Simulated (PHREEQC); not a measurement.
Dissolve 6.2 mmol/kgw Sr(OH)2, 0.036 mmol/kgw Na2SO4 and 23 mmol/kgw CaBr2 at 25 °C. Closed to the air; pH follows from the charge balance.

The numbers come from PHREEQC with the ion-association model, phreeqc.dat.

Give the saturation index SI = log(IAP/K) of Gypsum (CaSO4:2H2O), Celestite (SrSO4), before anything precipitates. Which could form?

Gypsum -2.58; Celestite -1.05. All of them are undersaturated. (pH 11.92.)
